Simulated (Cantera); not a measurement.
# Premixed flame

A freely propagating, adiabatic, planar premixed flame of CH4 : CO : O2 : N2 = 1 : 0.039 : 2.84 : 11.9 (molar parts), unburnt at 475 K and 3.85 atm; unity-Lewis-number transport, grid criteria slope 0.08 and curve 0.16, no radiation.

Detailed kinetics in Cantera: GRI-Mech 3.0 (53 species, 325 reactions). Unity Lewis numbers drop preferential diffusion, which matters most where H2 and H carry the flame. Burning velocities carry a grid error of a few per cent, more on coarse grids.

```
z (mm)   T (K)  u (m/s)    x CH4      x CO    x O2  x CH2CO   x H2O2    x C2H
-------  -----  -------  -------  --------  ------  -------  -------  -------
-0.706     477    0.211   0.0633   0.00250   0.180  9.88e-8  9.12e-8    <1e-8
-0.470     490    0.217   0.0627   0.00266   0.179  8.07e-7  7.31e-7    <1e-8
-0.353     522    0.231   0.0611   0.00308   0.176  2.55e-6  2.23e-6    <1e-8
-0.235     650    0.288   0.0549   0.00477   0.165  9.66e-6  7.40e-6    <1e-8
-0.118    1029    0.457   0.0353    0.0101   0.131  3.24e-5  1.68e-5    <1e-8
-0.0588   1343    0.598   0.0183    0.0147   0.100  5.27e-5  1.12e-5    <1e-8
0         1668    0.745  0.00247    0.0173  0.0679  4.20e-5  1.57e-6  1.07e-8
0.0588    1792    0.797  4.01e-5    0.0102  0.0564  2.84e-6  7.79e-7    <1e-8
0.118     1837    0.814  6.38e-7   0.00549  0.0540  1.13e-7  5.47e-7    <1e-8
0.235     1872    0.828    <1e-8   0.00208  0.0525    <1e-8  3.15e-7    <1e-8
0.470     1890    0.835    <1e-8  0.000582  0.0520    <1e-8  1.54e-7    <1e-8
0.941     1896    0.837    <1e-8  0.000149  0.0519    <1e-8  8.62e-8    <1e-8
1.88      1897    0.838    <1e-8   8.31e-5  0.0519    <1e-8  7.46e-8    <1e-8
```
x: mole fraction of selected species; z is measured from the peak of heat release.

```json
{
  "laminar_burning_velocity": "21.0 cm/s",
  "thermal_thickness": "0.235 mm",
  "peak x(CH2CO)": "5.91e-5",
  "peak x(H2O2)": "1.70e-5",
  "peak x(C2H)": "1.22e-8",
  "grid_points": "132"
}
```
